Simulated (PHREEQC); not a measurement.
Predominance of Ag at 25 °C: total Ag 1e-06 mol/kgw, in an inert sodium salt; pH is set by adding NaOH or an inert acid, and the ionic strength runs from 0.10 to 0.24 mol/kgw over the map. No CO2 enters from the air. The second axis is pe, inside the stability field of water, with full redox equilibrium. The run lets Ag2O, AgMetal precipitate or redissolve, and no other solid.  Each point names the form that holds most of the Ag.

Model: ion-association model, wateq4f.dat, run in PHREEQC.

**Question.** Which form predominates at each of these points? (1) pH 3, pe 11 (Eh 0.65 V); (2) pH 2, pe 15.5 (Eh 0.92 V); (3) pH 8, pe -2.5 (Eh -0.15 V); (4) pH 13, pe 0.5 (Eh 0.03 V).

**Answer.** (1) Ag+; (2) Ag+; (3) AgMetal (solid); (4) AgMetal (solid).

Phases and species missing from the database can't appear, and slow reactions may keep a real system off this map.
